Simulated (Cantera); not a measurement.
Mixture: 8.34 % C₂H₄, 19.3 % O₂, 72.4 % N₂, at 1.90 bar, adiabatic and at constant volume. Ignition delay is the time to a rise of 400 K.

Cantera simulation using GRI-Mech 3.0 (53 species, 325 reactions); the numbers are that mechanism's predictions, not measurements. GRI-Mech 3.0 was tuned for natural gas; its chemistry of ethylene as a main component is partial and can be far from experiment.

Q: Predict: delay at 1150 K; delay at 1250 K; delay at 1350 K; delay at 1450 K; apparent activation energy between 1400 and 1500 K.

A: 
- delay at 1150 K: 2.22 ms
- delay at 1250 K: 0.175 ms
- delay at 1350 K: 42.6 µs
- delay at 1450 K: 20.8 µs
- apparent activation energy between 1400 and 1500 K: 100 kJ/mol
